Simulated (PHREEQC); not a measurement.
Dissolve 0.0023 mol/kgw HF, 0.0016 mol/kgw H2SiF6 and 0.027 mol/kgw HNO3 at 5 °C. Closed to the air; pH follows from the charge balance.

Equilibrium calculation in PHREEQC: ion-association model, wateq4f.dat.

Q: Give the saturation index SI = log(IAP/K) of SiO2(a) (SiO2), Quartz (SiO2), Chalcedony (SiO2), before anything precipitates. Which could form?

A: SiO2(a) -1.00; Quartz +0.40; Chalcedony -0.09. Supersaturated: Quartz. (pH 1.58.)

At this temperature some constants are extrapolated from 25 °C, and those without enthalpy data are left unchanged. SiF6-2 is the database's only silicon fluoride.
